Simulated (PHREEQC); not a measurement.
Part of a PHREEQC output (ion-association model, wateq4f.dat) (species under 1e-09 mol/kgw left out):

```
Initial solution 1.

-----------------------------Solution composition------------------------------

	Elements           Molality       Moles

	C(4)              4.500e-06   4.500e-06
	K                 2.898e-03   2.898e-03
	N(5)              9.800e-05   9.800e-05

----------------------------Description of solution----------------------------

                                       pH  =  11.420      Charge balance
                                       pe  =   4.000
                        Activity of water  =   1.000
                 Ionic strength (mol/kgw)  =   2.902e-03
                       Mass of water (kg)  =   1.000e+00
                 Total alkalinity (eq/kg)  =   2.800e-03
                       Total CO2 (mol/kg)  =   4.500e-06
                       Temperature (°C)  =  25.00
                  Electrical balance (eq)  =  -2.881e-12
 Percent error, 100*(Cat-|An|)/(Cat+|An|)  =  -0.00
                               Iterations  =   9
                                  Total H  = 1.110152e+02
                                  Total O  = 5.550932e+01

----------------------------Distribution of species----------------------------

                                               Log       Log       Log    mole V
   Species          Molality    Activity  Molality  Activity     Gamma  cm³/mol

   OH-             2.791e-03   2.630e-03    -2.554    -2.580    -0.026     (0)
   H2O             5.551e+01   9.999e-01     1.744    -0.000     0.000     18.07
C(4)          4.500e-06
   CO3-2           4.212e-06   3.344e-06    -5.375    -5.476    -0.100     (0)
   HCO3-           2.875e-07   2.714e-07    -6.541    -6.566    -0.025     (0)
K             2.898e-03
   K+              2.898e-03   2.731e-03    -2.538    -2.564    -0.026     (0)
N(5)          9.800e-05
   NO3-            9.800e-05   9.229e-05    -4.009    -4.035    -0.026     (0)

------------------------------Saturation indices-------------------------------

  Phase               SI** log IAP   log K(298 K,   1 atm)

  CO2(g)          -10.17    -11.63   -1.47  CO2
  H2(g)           -30.84    -33.99   -3.15  H2
  H2O(g)           -1.51     -0.00    1.51  H2O
  O2(g)           -21.51    -24.40   -2.89  O2

**For a gas, SI = log10(fugacity). Fugacity = pressure * phi / 1 atm.
  For ideal gases, phi = 1.
```

### Question
What share of the C does its main species hold, and what mean charge does dissolved C carry?

### Answer
CO3-2 holds 94 % of the C; over all its species the charge per C is -1.94.

No solid was allowed to form. Rows of some solids may be left out of the saturation table. The pe isn't typed and stays at its default of 4, so the indices of metals, sulfur and redox gases mean little.
